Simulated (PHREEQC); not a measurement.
PHREEQC input (ion-association model, wateq4f.dat):

```
SOLUTION_MASTER_SPECIES
  Tma  Tma+  0  Tma  74.145  # tetramethylammonium, taken as a free cation
SOLUTION_SPECIES
  Tma+ = Tma+
    -log_k 0
    -gamma 4.0 0
  PO4-3 + 3H+ = H3PO4  # constants of phreeqc.dat
    -log_k 21.721
    -delta_h -10.1 kJ
SOLUTION 1
  temp 20
  units mol/kgw
  pH 7 charge
  Tma 0.017
  Si 0.0034
  Na 0.0068
  P 0.0015
  K 0.0045
END
```

Output (species under 1e-10 mol/kgw left out):

```
Initial solution 1.

-----------------------------Solution composition------------------------------

	Elements           Molality       Moles

	K                 4.500e-03   4.500e-03
	Na                6.800e-03   6.800e-03
	P                 1.500e-03   1.500e-03
	Si                3.400e-03   3.400e-03
	Tma               1.700e-02   1.700e-02

----------------------------Description of solution----------------------------

                                       pH  =  12.401      Charge balance
                                       pe  =   4.000
                        Activity of water  =   0.999
                 Ionic strength (mol/kgw)  =   3.243e-02
                       Mass of water (kg)  =   1.000e+00
                 Total alkalinity (eq/kg)  =   2.680e-02
                       Temperature (°C)  =  20.00
                  Electrical balance (eq)  =  -4.030e-12
 Percent error, 100*(Cat-|An|)/(Cat+|An|)  =  -0.00
                               Iterations  =  10
                                  Total H  = 1.110429e+02
                                  Total O  = 5.554613e+01

----------------------------Distribution of species----------------------------

                                               Log       Log       Log    mole V
   Species          Molality    Activity  Molality  Activity     Gamma  cm³/mol

   OH-             2.031e-02   1.707e-02    -1.692    -1.768    -0.075     (0)
   H2O             5.551e+01   9.991e-01     1.744    -0.000     0.000     18.05
K             4.500e-03
   K+              4.498e-03   3.785e-03    -2.347    -2.422    -0.075     (0)
   KHPO4-          2.049e-06   1.747e-06    -5.689    -5.758    -0.069     (0)
Na            6.800e-03
   Na+             6.797e-03   5.768e-03    -2.168    -2.239    -0.071     (0)
   NaHPO4-         3.122e-06   2.663e-06    -5.506    -5.575    -0.069     (0)
P             1.500e-03
   PO4-3           1.042e-03   2.427e-04    -2.982    -3.615    -0.633     (0)
   HPO4-2          4.525e-04   2.368e-04    -3.344    -3.626    -0.281     (0)
   NaHPO4-         3.122e-06   2.663e-06    -5.506    -5.575    -0.069     (0)
   KHPO4-          2.049e-06   1.747e-06    -5.689    -5.758    -0.069     (0)
   H2PO4-          1.828e-09   1.559e-09    -8.738    -8.807    -0.069     (0)
Si            3.400e-03
   H3SiO4-         2.838e-03   2.395e-03    -2.547    -2.621    -0.074     (0)
   H2SiO4-2        5.539e-04   2.932e-04    -3.257    -3.533    -0.276     (0)
   H4SiO4          7.668e-06   7.726e-06    -5.115    -5.112     0.003     (0)
Tma           1.700e-02
   Tma+            1.700e-02   1.435e-02    -1.770    -1.843    -0.074     (0)

------------------------------Saturation indices-------------------------------

  Phase               SI** log IAP   log K(293 K,   1 atm)

  Chalcedony       -1.50     -5.11   -3.61  SiO2
  Cristobalite     -1.46     -5.11   -3.66  SiO2
  H2(g)           -32.80    -35.93   -3.13  H2
  H2O(g)           -1.64     -0.00    1.64  H2O
  O2(g)           -19.31    -22.16   -2.85  O2
  Quartz           -1.06     -5.11   -4.06  SiO2
  Silicagel        -2.04     -5.11   -3.07  SiO2
  SiO2(a)          -2.36     -5.11   -2.75  SiO2

**For a gas, SI = log10(fugacity). Fugacity = pressure * phi / 1 atm.
  For ideal gases, phi = 1.
```

No solid was allowed to form. Complexes and solids missing from the database can't appear. (CH3)4N+ isn't in the database: it is added as a free cation with an ion size of 4 Å. H3PO4, which wateq4f.dat lacks, is added to it with the constant of phreeqc.dat. Rows of some solids may be left out of the saturation table. The pe isn't typed and stays at its default of 4, so the indices of metals, sulfur and redox gases mean little.
